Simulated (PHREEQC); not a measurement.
PHREEQC input (ion-association model, phreeqc.dat):

```
SOLUTION 1
  temp 25
  units mmol/kgw
  pH 7 charge
  Cl 9.9
  Zn 4.95
END
```

Output:

```
Initial solution 1.

-----------------------------Solution composition------------------------------

	Elements           Molality       Moles

	Cl                9.900e-03   9.900e-03
	Zn                4.950e-03   4.950e-03

----------------------------Description of solution----------------------------

                                       pH  =   5.688      Charge balance
                                       pe  =   4.000
    Specific Conductance (µS/cm,  25°C)  = 1131
                        Density (g/cm³)  =   0.99766
                               Volume (L)  =   1.00302
                        Activity of water  =   1.000
                 Ionic strength (mol/kgw)  =   1.469e-02
                       Mass of water (kg)  =   1.000e+00
                 Total alkalinity (eq/kg)  =   1.802e-16
                       Temperature (°C)  =  25.00
                  Electrical balance (eq)  =   3.380e-15
 Percent error, 100*(Cat-|An|)/(Cat+|An|)  =   0.00
                               Iterations  =   6
                                  Total H  = 1.110124e+02
                                  Total O  = 5.550622e+01

----------------------------Distribution of species----------------------------

                                               Log       Log       Log    mole V
   Species          Molality    Activity  Molality  Activity     Gamma  cm³/mol

   H+              2.276e-06   2.049e-06    -5.643    -5.688    -0.046      0.00
   OH-             5.595e-09   4.938e-09    -8.252    -8.306    -0.054     -4.01
   H2O             5.551e+01   9.997e-01     1.744    -0.000     0.000     18.07
Cl            9.900e-03
   Cl-             9.818e-03   8.675e-03    -2.008    -2.062    -0.054     18.16
   ZnCl+           7.993e-05   7.069e-05    -4.097    -4.151    -0.053    -13.88
   ZnCl2           6.400e-07   6.422e-07    -6.194    -6.192     0.001    102.03
   ZnOHCl          4.229e-07   4.243e-07    -6.374    -6.372     0.001     (0)
   ZnCl3-          7.067e-09   6.251e-09    -8.151    -8.204    -0.053     16.96
   ZnCl4-2         4.369e-11   2.718e-11   -10.360   -10.566    -0.206    145.55
H(0)          5.926e-23
   H2              2.963e-23   2.973e-23   -22.528   -22.527     0.001     28.61
O(0)          0.000e+00
   O2              0.000e+00   0.000e+00   -47.328   -47.327     0.001     30.40
Zn            4.950e-03
   Zn+2            4.867e-03   3.028e-03    -2.313    -2.519    -0.206    -25.09
   ZnCl+           7.993e-05   7.069e-05    -4.097    -4.151    -0.053    -13.88
   ZnOH+           1.829e-06   1.619e-06    -5.738    -5.791    -0.053     (0)
   ZnCl2           6.400e-07   6.422e-07    -6.194    -6.192     0.001    102.03
   ZnOHCl          4.229e-07   4.243e-07    -6.374    -6.372     0.001     (0)
   Zn(OH)2         9.040e-09   9.071e-09    -8.044    -8.042     0.001     (0)
   ZnCl3-          7.067e-09   6.251e-09    -8.151    -8.204    -0.053     16.96
   ZnCl4-2         4.369e-11   2.718e-11   -10.360   -10.566    -0.206    145.55
   Zn(OH)3-        1.581e-14   1.399e-14   -13.801   -13.854    -0.053     (0)
   Zn(OH)4-2       1.761e-21   1.082e-21   -20.754   -20.966    -0.212     (0)

------------------------------Saturation indices-------------------------------

  Phase               SI** log IAP   log K(298 K,   1 atm)

  H2(g)           -19.43    -22.53   -3.10  H2
  H2O(g)           -1.50     -0.00    1.50  H2O
  O2(g)           -44.43    -47.33   -2.89  O2
  Zn(OH)2(e)       -2.64      8.86   11.50  Zn(OH)2

**For a gas, SI = log10(fugacity). Fugacity = pressure * phi / 1 atm.
  For ideal gases, phi = 1.
```

No solid was allowed to form. Rows of some solids may be left out of the saturation table. The pe isn't typed and stays at its default of 4, so the indices of metals, sulfur and redox gases mean little.
